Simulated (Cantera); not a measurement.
Source: NASA polynomial tables (part measured, part estimated), evaluated in Cantera. Values are per mole of reaction as written; species without (g) are pure solids or liquids, kept so even where they would boil at 1 bar.

8 H(g) + 2 TiCl4(g) + N2(g) ⇌ 2 NH4Cl + 2 TiCl3(g), with ΔH° = -1925.5 kJ and ΔS° = -995.9 J/K at 300 K.

How far is the shortcut ΔG° ≈ ΔH°(300 K) − T·ΔS°(300 K) from the full temperature-dependent value at 475, 500, 525, 550, 575, 600, 625, 650, 675, 700, 725 K?


```tsv
T (K)	shortcut (kJ)	full (kJ)	difference (kJ)	difference in log10 K
475	-1452.5	-1450.6	-1.8	0.20
500	-1427.6	-1425.6	-2.0	0.20
525	-1402.7	-1400.5	-2.2	0.21
550	-1377.8	-1375.4	-2.4	0.23
575	-1352.9	-1350.2	-2.7	0.25
600	-1328.0	-1324.9	-3.1	0.27
625	-1303.1	-1299.7	-3.4	0.29
650	-1278.2	-1274.4	-3.8	0.31
675	-1253.3	-1249.0	-4.3	0.33
700	-1228.4	-1223.7	-4.7	0.35
725	-1203.5	-1198.3	-5.2	0.37
```
The shortcut ignores the heat-capacity change of the reaction.
